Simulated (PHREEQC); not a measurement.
Model water analysis in mg/L, 25 °C, pH 6.96, pe 11.7: Na 0.0103; K 0.000919; Ca 0.0158; Mg 0.00281; Cl 0.0254; S(6) as SO4 0.00762; Alkalinity as HCO3 0.0375; Cu(2) 0.00249; Si as SiO2 0.00243; Ba 0.00129; Li 3.9e-06; Zn 3.69e-05; Br 6.14e-05.

Cl is adjusted to close the charge balance.
Valence states are taken as typed.

All values are PHREEQC results (ion-association model, phreeqc.dat), not measurements.

### Question
Give the saturation index SI = log(IAP/K) of Chalcedony (SiO2), SiO2(a) (SiO2), Barite (BaSO4), Quartz (SiO2), before anything precipitates. Which could form?

### Answer
Chalcedony -3.84; SiO2(a) -4.68; Barite -5.29; Quartz -3.41. All of them are undersaturated.

The database's constant for dissolved Cu(OH)2 is higher than later reviews accept.
